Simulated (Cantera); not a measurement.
A freely propagating, adiabatic, planar premixed flame of C₂H₆ : O₂ : N₂ = 1 : 3.18 : 15.6 (molar parts), unburnt at 600 K and 0.533 atm; multicomponent transport, grid criteria slope 0.08 and curve 0.16, no radiation.

Computed with Cantera and GRI-Mech 3.0 (53 species, 325 reactions). Burning velocities carry a grid error of a few per cent, more on coarse grids.

Predict: laminar burning velocity; thermal thickness; peak x(CH₂O); peak x(CH₃); peak x(CH₂).

laminar burning velocity: 107 cm/s
thermal thickness: 0.643 mm
peak x(CH₂O): 0.00183
peak x(CH₃): 0.00337
peak x(CH₂): 6.62e-5
